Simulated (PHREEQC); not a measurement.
0.25 mol of Pyrite (FeS2) reacts with 1 kg of water holding 0.0041 mol Na2SO4 at 25 °C by the database's rate law, with log area 0.6 (m² per mol), exponents 0.67, 0.5 (O2) and -0.11 (H+). O2 is buffered at 0.21 atm. The system is closed to CO2. Solids allowed: Hematite. Others were left out.

All values are PHREEQC results (ion-association model, phreeqc.dat), not measurements.

```json
[
 {"time (s)": "700", "pH": "5.98", "dissolved Fe (mol/kgw)": "2.77e-14", "dissolved S (mol/kgw)": "0.00410", "Hematite (mol)": "1.81e-7"},
 {"time (s)": "1110", "pH": "5.80", "dissolved Fe (mol/kgw)": "4.06e-14", "dissolved S (mol/kgw)": "0.00410", "Hematite (mol)": "2.75e-7"},
 {"time (s)": "1760", "pH": "5.62", "dissolved Fe (mol/kgw)": "6.03e-14", "dissolved S (mol/kgw)": "0.00410", "Hematite (mol)": "4.17e-7"},
 {"time (s)": "2790", "pH": "5.44", "dissolved Fe (mol/kgw)": "9.05e-14", "dissolved S (mol/kgw)": "0.00410", "Hematite (mol)": "6.32e-7"},
 {"time (s)": "4420", "pH": "5.26", "dissolved Fe (mol/kgw)": "1.37e-13", "dissolved S (mol/kgw)": "0.00410", "Hematite (mol)": "9.58e-7"},
 {"time (s)": "7000", "pH": "5.08", "dissolved Fe (mol/kgw)": "2.08e-13", "dissolved S (mol/kgw)": "0.00411", "Hematite (mol)": "1.45e-6"},
 {"time (s)": "11100", "pH": "4.89", "dissolved Fe (mol/kgw)": "3.20e-13", "dissolved S (mol/kgw)": "0.00411", "Hematite (mol)": "2.20e-6"},
 {"time (s)": "17600", "pH": "4.71", "dissolved Fe (mol/kgw)": "4.98e-13", "dissolved S (mol/kgw)": "0.00411", "Hematite (mol)": "3.34e-6"},
 {"time (s)": "27900", "pH": "4.53", "dissolved Fe (mol/kgw)": "7.87e-13", "dissolved S (mol/kgw)": "0.00412", "Hematite (mol)": "5.06e-6"},
 {"time (s)": "44200", "pH": "4.35", "dissolved Fe (mol/kgw)": "1.27e-12", "dissolved S (mol/kgw)": "0.00413", "Hematite (mol)": "7.67e-6"},
 {"time (s)": "70000", "pH": "4.17", "dissolved Fe (mol/kgw)": "2.14e-12", "dissolved S (mol/kgw)": "0.00415", "Hematite (mol)": "1.16e-5"},
 {"time (s)": "111000", "pH": "3.99", "dissolved Fe (mol/kgw)": "3.80e-12", "dissolved S (mol/kgw)": "0.00417", "Hematite (mol)": "1.76e-5"},
 {"time (s)": "176000", "pH": "3.81", "dissolved Fe (mol/kgw)": "7.28e-12", "dissolved S (mol/kgw)": "0.00421", "Hematite (mol)": "2.66e-5"},
 {"time (s)": "279000", "pH": "3.63", "dissolved Fe (mol/kgw)": "1.54e-11", "dissolved S (mol/kgw)": "0.00426", "Hematite (mol)": "4.04e-5"},
 {"time (s)": "442000", "pH": "3.45", "dissolved Fe (mol/kgw)": "3.64e-11", "dissolved S (mol/kgw)": "0.00434", "Hematite (mol)": "6.11e-5"},
 {"time (s)": "700000", "pH": "3.28", "dissolved Fe (mol/kgw)": "9.55e-11", "dissolved S (mol/kgw)": "0.00447", "Hematite (mol)": "9.24e-5"}
]
```

Hematite from the start (pH 5.98).
